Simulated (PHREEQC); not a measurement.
PHREEQC input (ion-association model, phreeqc.dat):

```
SOLUTION 1
  temp 20
  units mol/kgw
  pH 7 charge
END
SELECTED_OUTPUT 1
  -reset false
  -pH true
  -pe true
  -ionic_strength true
  -water true
  -totals C Cd C(-4) C(4)
  -molalities H+ CO3-2 Cd+2 OH- O2 HCO3- CO2 (CO2)2 CdOH+ Cd(OH)2
    Cd(OH)3- Cd(OH)4-2 Cd2OH+3 CdCO3 Cd(CO3)2-2 CdHCO3+
  -equilibrium_phases Otavite Cd(OH)2
PRINT
  -reset false
USE solution 1
EQUILIBRIUM_PHASES 1
  Otavite 0 0.5
  Cd(OH)2 0 0
  O2(g) -0.68 10
  CO2(g) -5 10
END
# ... the last block is repeated for the other 10 points of log pCO2 (atm)
```

Selected output (columns that matter, 11 of 11 rows; log pCO2 (atm) added in front):

```
log pCO2 (atm)	pH	mu	C	Cd	m_H+	m_Cd+2	m_OH-	m_CO2	Otavite
-5	8.0475	2.8841e-05	1.8736e-05	9.6262e-06	9.0182e-09	9.5599e-06	7.6853e-07	3.9166e-07	0.49999
-4.5	7.7193	4.1456e-05	2.8449e-05	1.3827e-05	1.9226e-08	1.3775e-05	3.6136e-07	1.2385e-06	0.49999
-4	7.3882	6.0528e-05	4.4086e-05	2.0184e-05	4.1267e-08	2.0131e-05	1.6887e-07	3.9165e-06	0.49998
-3.5	7.0564	8.8907e-05	7.1636e-05	2.9645e-05	8.8772e-08	2.9573e-05	7.8793e-08	1.2385e-05	0.49997
-3	6.7244	0.00013094	0.00012661	4.3663e-05	1.9109e-07	4.3536e-05	3.677e-08	3.9164e-05	0.49996
-2.5	6.3925	0.00019318	0.00025306	6.4421e-05	4.1135e-07	6.4166e-05	1.7174e-08	0.00012385	0.49994
-2	6.061	0.00028539	0.00058285	9.5189e-05	8.853e-07	9.4654e-05	8.0322e-09	0.00039161	0.4999
-1.5	5.73	0.00042224	0.0015219	0.00014087	1.9045e-06	0.00013973	3.7634e-09	0.0012382	0.49986
-1	5.3997	0.00062572	0.004336	0.00020884	4.0936e-06	0.00020639	1.7675e-09	0.0039137	0.49979
-0.5	5.0704	0.00092886	0.012994	0.00031019	8.7858e-06	0.00030494	8.3285e-10	0.01236	0.49969
0	4.7429	0.0013808	0.039914	0.00046149	1.8795e-05	0.00045025	3.9449e-10	0.038926	0.49954
```
